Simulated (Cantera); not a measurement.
# Reactions in the system C-Cl-H

Standard-state values (1 bar) from the NASA 1993 polynomials, evaluated with Cantera. Values are per mole of reaction as written; species without (g) are pure solids or liquids, kept so even where they would boil at 1 bar.

7 C2H4(g) + 6 HCl(g) ⇌ 4 C3H8(g) + 2 CHCl3(g)

```json
[
 {"T (K)": "850", "ΔH° (kJ)": "-435.8", "ΔS° (J/K)": "-987.3", "ΔG° (kJ)": "403.4", "log10 K": "-24.79"},
 {"T (K)": "875", "ΔH° (kJ)": "-434.9", "ΔS° (J/K)": "-986.2", "ΔG° (kJ)": "428.0", "log10 K": "-25.55"},
 {"T (K)": "900", "ΔH° (kJ)": "-434.0", "ΔS° (J/K)": "-985.2", "ΔG° (kJ)": "452.7", "log10 K": "-26.27"},
 {"T (K)": "925", "ΔH° (kJ)": "-433.0", "ΔS° (J/K)": "-984.1", "ΔG° (kJ)": "477.3", "log10 K": "-26.95"},
 {"T (K)": "950", "ΔH° (kJ)": "-432.0", "ΔS° (J/K)": "-983.0", "ΔG° (kJ)": "501.9", "log10 K": "-27.59"},
 {"T (K)": "975", "ΔH° (kJ)": "-431.0", "ΔS° (J/K)": "-982.0", "ΔG° (kJ)": "526.4", "log10 K": "-28.20"},
 {"T (K)": "1000", "ΔH° (kJ)": "-430.0", "ΔS° (J/K)": "-980.9", "ΔG° (kJ)": "551.0", "log10 K": "-28.78"}
]
```
